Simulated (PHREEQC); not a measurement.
PHREEQC input (ion-association model, wateq4f.dat):

```
SOLUTION_MASTER_SPECIES
  An  An-  0  An  62.0  # stands for a non-complexing anion
SOLUTION_SPECIES
  An- = An-
    -log_k 0
    -gamma 3.0 0
PHASES
  Fix_H+
    H+ = H+
    -log_k 0
SOLUTION 1
  temp 25
  units mmol/kgw
  pH 7 charge
  Cl 0.0156
  Pb 0.0078
  F 0.54
  Na 100.54
  An 100
END
SELECTED_OUTPUT 1
  -reset false
  -pH true
  -pe true
  -ionic_strength true
  -water true
  -totals Cl F Na Pb
  -molalities Hfo_wOH Hfo_wOH2+ Hfo_wO- Hfo_sOH Hfo_sOH2+ Hfo_sO- Hfo_wF Hfo_wOHF- Hfo_sOPb+ Hfo_wOPb+
  -saturation_indices PbF2 Matlockite Litharge Cotunnite Laurionite Halite
USER_PUNCH 1
  -headings sigma psi
  10 PUNCH EDL("sigma", "Hfo"), EDL("psi", "Hfo")
PRINT
  -reset false
USE solution 1
SURFACE 1
  Hfo_wOH 0.00101124 600 0.45
  Hfo_sOH 2.52809e-05
EQUILIBRIUM_PHASES 1
  Fix_H+ -4 HAn 10
    -force_equality true
  O2(g) -0.68 10
END
# ... the last block is repeated for the other 12 points of pH, with NaOH or the acid as the point needs
```

Selected output (columns that matter, 13 of 13 rows; pH added in front):

```
pH	mu	F	Na	Pb	m_Hfo_wOH	m_Hfo_wOH2+	m_Hfo_wO-	si_PbF2	si_Matlockite	si_Litharge	si_Cotunnite	si_Halite	sigma	psi
4	0.10097	0.00020078	0.10054	2.9737e-06	4.5474e-05	0.00062646	7.5618e-08	-6.2673	-5.3265	-10.679	-11.036	-7.6105	0.22019	0.12724
4.67	0.10081	0.00022742	0.10054	2.8002e-07	0.00013096	0.00056699	6.9297e-07	-7.1158	-6.2637	-10.365	-12.062	-7.6104	0.18086	0.11734
5.33	0.10072	0.00028444	0.10054	1.8142e-08	0.00027551	0.00047651	3.6492e-06	-8.0952	-7.348	-10.234	-13.251	-7.6103	0.13262	0.10187
6	0.10065	0.00036106	0.10054	1.2109e-09	0.00045601	0.00036315	1.3118e-05	-9.0634	-8.4215	-10.073	-14.43	-7.6103	0.088326	0.082161
6.67	0.1006	0.00043747	0.10054	8.9441e-11	0.00062026	0.00025368	3.4742e-05	-10.042	-9.4838	-9.8793	-15.576	-7.6103	0.053572	0.059646
7.33	0.10056	0.00049408	0.10054	7.6326e-12	0.00072274	0.00017365	6.8913e-05	-11.065	-10.56	-9.6885	-16.705	-7.6102	0.026695	0.03427
8	0.10053	0.00052438	0.10054	8.2139e-13	0.00076384	0.00012374	0.00010802	-12.193	-11.714	-9.528	-17.884	-7.6102	0.0034524	0.0047621
8.67	0.10057	0.00053541	0.10061	1.5783e-13	0.00076705	9.0288e-05	0.00014929	-13.373	-12.903	-9.3863	-19.083	-7.6099	-0.020188	-0.026668
9.33	0.10063	0.00053864	0.10072	6.3096e-14	0.00074295	6.1588e-05	0.00020532	-14.521	-14.053	-9.2188	-20.235	-7.6095	-0.04993	-0.056703
10	0.1008	0.00053958	0.10095	6.1215e-14	0.00067778	3.5354e-05	0.00029767	-15.618	-15.151	-8.9774	-21.334	-7.6087	-0.092725	-0.084437
10.67	0.10136	0.00053987	0.10159	1.765e-13	0.00055264	1.5807e-05	0.00044264	-16.608	-16.141	-8.6276	-22.325	-7.6063	-0.15244	-0.10863
11.33	0.10366	0.00053995	0.104	2.2088e-12	0.00037005	4.9312e-06	0.00063618	-17.425	-16.958	-8.1217	-23.141	-7.5978	-0.22673	-0.12805
12	0.11423	0.00053998	0.11467	1.6879e-10	0.00016872	7.7473e-07	0.0008417	-17.972	-17.503	-7.3181	-23.685	-7.5627	-0.30296	-0.14032
```

Complexes and solids missing from the database can't appear.
